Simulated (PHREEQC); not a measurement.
Part of a PHREEQC output (ion-association model, phreeqc.dat) (species under 1e-09 mol/kgw left out):

```
Initial solution 1.

-----------------------------Solution composition------------------------------

	Elements           Molality       Moles

	C(4)              4.300e-04   4.300e-04
	K                 8.600e-04   8.600e-04
	Li                2.000e-02   2.000e-02
	Si                3.400e-07   3.400e-07

----------------------------Description of solution----------------------------

                                       pH  =  11.089      Charge balance
                                       pe  =   4.000
    Specific Conductance (µS/cm,  67°C)  = 9235
                        Density (g/cm³)  =   0.98009
                               Volume (L)  =   1.02087
                        Activity of water  =   0.999
                 Ionic strength (mol/kgw)  =   2.126e-02
                       Mass of water (kg)  =   1.000e+00
                 Total alkalinity (eq/kg)  =   2.086e-02
                       Total CO2 (mol/kg)  =   4.300e-04
                       Temperature (°C)  =  67.00
                  Electrical balance (eq)  =  -1.388e-17
 Percent error, 100*(Cat-|An|)/(Cat+|An|)  =  -0.00
                               Iterations  =   9
                                  Total H  = 1.110325e+02
                                  Total O  = 5.552754e+01

----------------------------Distribution of species----------------------------

                                               Log       Log       Log    mole V
   Species          Molality    Activity  Molality  Activity     Gamma  cm³/mol

   OH-             2.003e-02   1.709e-02    -1.698    -1.767    -0.069     -3.96
   H2O             5.551e+01   9.993e-01     1.744    -0.000     0.000     18.39
C(4)          4.300e-04
   CO3-2           4.016e-04   2.229e-04    -3.396    -3.652    -0.256     -6.42
   HCO3-           2.844e-05   2.454e-05    -4.546    -4.610    -0.064     25.94
K             8.600e-04
   K+              8.600e-04   7.342e-04    -3.066    -3.134    -0.069      9.94
Li            2.000e-02
   Li+             2.000e-02   1.732e-02    -1.699    -1.761    -0.062     -2.19
Si            3.400e-07
   H3SiO4-         3.025e-07   2.589e-07    -6.519    -6.587    -0.068     27.94
   H2SiO4-2        3.297e-08   1.830e-08    -7.482    -7.738    -0.256     (0)
   H4SiO4          4.583e-09   4.605e-09    -8.339    -8.337     0.002     49.80

------------------------------Saturation indices-------------------------------

  Phase               SI** log IAP   log K(340 K,   1 atm)

  Chalcedony       -5.21     -8.34   -3.12  SiO2
  CO2(g)           -7.57     -9.40   -1.83  CO2
  H2(g)           -30.35    -33.49   -3.14  H2
  H2O(g)           -0.57     -0.00    0.57  H2O
  O2(g)           -10.44    -13.52   -3.08  O2
  Quartz           -4.90     -8.34   -3.44  SiO2
  SiO2(a)          -5.93     -8.34   -2.41  SiO2

**For a gas, SI = log10(fugacity). Fugacity = pressure * phi / 1 atm.
  For ideal gases, phi = 1.
```

What share of the C does its main species hold, and what mean charge does dissolved C carry?

CO3-2 holds 93 % of the C; over all its species the charge per C is -1.93.

This is a speciation only: nothing precipitates in the calculation. Species that the database lacks are ignored. At this temperature some constants are extrapolated from 25 °C, and those without enthalpy data are left unchanged. Rows of some solids may be left out of the saturation table. The pe isn't typed and stays at its default of 4, so the indices of metals, sulfur and redox gases mean little. Solids whose constants lack an enthalpy keep their 25 °C log K in the table.
